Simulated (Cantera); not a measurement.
**Stirred combustor or abatement burner**

A perfectly stirred reactor is fed with C₂H₄ : O₂ : N₂ : H₂ = 1 : 6 : 22.6 : 0.12 (molar parts), at 1.88 atm; it is adiabatic with a 775 K inlet, and is followed from long to short residence time, starting on the burning branch (τ in s: 0.17, 0.073, 0.031, 0.013, 0.0057, 0.0024, 0.001, 0.00044, 0.00019, 8.1e-05).

Computed with Cantera and GRI-Mech 3.0 (53 species, 325 reactions). GRI-Mech 3.0 was tuned for natural gas; its chemistry of ethylene as a main component is partial and can be far from experiment.

```json
[
 {"τ (s)": "0.17", "T (K)": "2003", "x C₂H₄": "1.10e-6", "x O₂": "0.0986", "x C₂H₆": "<1e-12", "x H₂O₂": "6.19e-8", "x CO₂": "0.0671", "x OH": "0.00141", "x CO": "0.000324"},
 {"τ (s)": "0.073", "T (K)": "2001", "x C₂H₄": "2.21e-6", "x O₂": "0.0987", "x C₂H₆": "<1e-12", "x H₂O₂": "6.73e-8", "x CO₂": "0.0669", "x OH": "0.00158", "x CO": "0.000449"},
 {"τ (s)": "0.031", "T (K)": "1997", "x C₂H₄": "4.14e-6", "x O₂": "0.0987", "x C₂H₆": "<1e-12", "x H₂O₂": "7.86e-8", "x CO₂": "0.0666", "x OH": "0.00189", "x CO": "0.000697"},
 {"τ (s)": "0.013", "T (K)": "1990", "x C₂H₄": "7.28e-6", "x O₂": "0.0988", "x C₂H₆": "3.18e-12", "x H₂O₂": "9.95e-8", "x CO₂": "0.0661", "x OH": "0.00235", "x CO": "0.00116"},
 {"τ (s)": "0.0057", "T (K)": "1978", "x C₂H₄": "1.19e-5", "x O₂": "0.0988", "x C₂H₆": "8.87e-12", "x H₂O₂": "1.31e-7", "x CO₂": "0.0653", "x OH": "0.00293", "x CO": "0.00190"},
 {"τ (s)": "0.0024", "T (K)": "1958", "x C₂H₄": "1.98e-5", "x O₂": "0.0990", "x C₂H₆": "2.49e-11", "x H₂O₂": "1.79e-7", "x CO₂": "0.0639", "x OH": "0.00365", "x CO": "0.00319"},
 {"τ (s)": "0.0010", "T (K)": "1928", "x C₂H₄": "3.33e-5", "x O₂": "0.0995", "x C₂H₆": "7.22e-11", "x H₂O₂": "2.49e-7", "x CO₂": "0.0616", "x OH": "0.00442", "x CO": "0.00526"},
 {"τ (s)": "0.00044", "T (K)": "1887", "x C₂H₄": "5.64e-5", "x O₂": "0.100", "x C₂H₆": "2.16e-10", "x H₂O₂": "3.44e-7", "x CO₂": "0.0584", "x OH": "0.00507", "x CO": "0.00819"},
 {"τ (s)": "0.00019", "T (K)": "1829", "x C₂H₄": "0.000104", "x O₂": "0.102", "x C₂H₆": "8.05e-10", "x H₂O₂": "4.91e-7", "x CO₂": "0.0535", "x OH": "0.00549", "x CO": "0.0127"},
 {"τ (s)": "8.1e-5", "T (K)": "1750", "x C₂H₄": "0.000222", "x O₂": "0.106", "x C₂H₆": "4.39e-9", "x H₂O₂": "7.39e-7", "x CO₂": "0.0457", "x OH": "0.00544", "x CO": "0.0196"}
]
```
x: mole fraction; the columns are a selection and need not sum to one.
